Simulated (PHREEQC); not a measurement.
PHREEQC input (ion-association model, wateq4f.dat):

```
SOLUTION_MASTER_SPECIES
  An  An-  0  An  62.0  # stands for a non-complexing anion
SOLUTION_SPECIES
  An- = An-
    -log_k 0
    -gamma 3.0 0
PHASES
  Fix_H+
    H+ = H+
    -log_k 0
SOLUTION 1
  temp 25
  units mmol/kgw
  pH 7 charge
  Cl 0.026
  Cd 0.013
  S(6) 7.4
  Zn 7.4
  B 2.7
  Na 1
  An 1
END
SELECTED_OUTPUT 1
  -reset false
  -pH true
  -pe true
  -ionic_strength true
  -water true
  -totals B Cd Cl Na S Zn S(-2) S(6)
  -molalities Hfo_wOH Hfo_wOH2+ Hfo_wO- Hfo_sOH Hfo_sOH2+ Hfo_sO- Hfo_sOZn+ Hfo_wOZn+ Hfo_wH2BO3 Hfo_wSO4-
    Hfo_wOHSO4-2 Hfo_sOCd+ Hfo_wOCd+
  -saturation_indices Zn(OH)2-e Zn4(OH)6SO4 Zn5(OH)8Cl2 Cd(OH)2 CdOHCl Halite Mirabilite Goslarite
PRINT
  -reset false
USE solution 1
SURFACE 1
  Hfo_wOH 0.00786517 600 3.5
  Hfo_sOH 0.000196629
  -no_edl
EQUILIBRIUM_PHASES 1
  Fix_H+ -4 HAn 10
    -force_equality true
  O2(g) -0.68 10
END
# ... the last block is repeated for the other 16 points of pH, with NaOH or the acid as the point needs
```

Selected output (columns that matter, 14 of 17 rows; pH added in front):

```
pH	mu	B	Cd	Cl	Na	S	Zn	si_Zn(OH)2-e	si_Zn4(OH)6SO4	si_Zn5(OH)8Cl2	si_Cd(OH)2	si_CdOHCl	si_Halite	si_Mirabilite
4	0.026304	0.0027	1.2987e-05	2.6e-05	0.001	0.0073321	0.0073732	-6.0246	-17.049	-28.439	-10.97	-9.498	-9.3123	-7.5828
4.38	0.026065	0.0026999	1.2955e-05	2.6e-05	0.001	0.0073316	0.0073026	-5.2691	-14.783	-25.42	-10.212	-9.1192	-9.3118	-7.5794
4.75	0.025793	0.0026997	1.2913e-05	2.6e-05	0.001	0.0073313	0.007201	-4.5353	-12.585	-22.491	-9.4732	-8.7504	-9.3112	-7.576
5.5	0.023671	0.0026988	1.2693e-05	2.6e-05	0.001	0.0073349	0.0062989	-3.0945	-8.2994	-16.781	-7.9824	-8.0068	-9.3065	-7.5492
5.88	0.019812	0.0026978	1.2076e-05	2.6e-05	0.001	0.0073447	0.004517	-2.4837	-6.5674	-14.476	-7.2504	-7.6491	-9.2972	-7.4928
6.25	0.018022	0.0026969	1.0641e-05	2.5999e-05	0.0029707	0.00736	0.0025246	-2.0092	-5.3592	-12.837	-6.5803	-7.3456	-8.8195	-6.494
6.62	0.018496	0.0026962	8.1417e-06	2.5998e-05	0.0057318	0.007373	0.0011787	-1.6124	-4.4851	-11.593	-5.9701	-7.1054	-8.5352	-5.8984
7.38	0.019021	0.0026948	2.3299e-06	2.5997e-05	0.0079273	0.007383	0.00017861	-0.9264	-3.2413	-9.683	-5.0043	-6.8998	-8.3957	-5.5995
7.75	0.01917	0.0026943	9.9629e-07	2.5997e-05	0.0083011	0.0073839	7.0599e-05	-0.6019	-2.6819	-8.8008	-4.6349	-6.9005	-8.376	-5.5584
8.12	0.019355	0.0026944	4.3523e-07	2.5996e-05	0.0086078	0.0073848	3.2396e-05	-0.2407	-1.9774	-7.7354	-4.256	-6.8919	-8.3607	-5.5276
8.5	0.01967	0.0026954	2.0717e-07	2.5996e-05	0.0090204	0.0073867	2.125e-05	0.1869	-1.0285	-6.3582	-3.8212	-6.8375	-8.3411	-5.4892
9.25	0.020848	0.0026984	7.7081e-08	2.5996e-05	0.010446	0.0073928	7.5844e-05	1.2282	1.6303	-2.6547	-2.7724	-6.5402	-8.2802	-5.371
9.62	0.021584	0.0026991	5.5005e-08	2.5995e-05	0.011429	0.0073949	0.00024706	1.7729	3.0649	-0.6729	-2.2171	-6.3558	-8.2429	-5.2988
10	0.022514	0.0026993	3.9759e-08	2.5995e-05	0.012939	0.0073959	0.00075381	2.2587	4.2422	0.9935	-1.7002	-6.2201	-8.1911	-5.1987
```

Along this series the solution becomes supersaturated in solids that the run did not let form, among them Zn(OH)2-e, Zn4(OH)6SO4, Zn5(OH)8Cl2. Complexes and solids missing from the database can't appear.
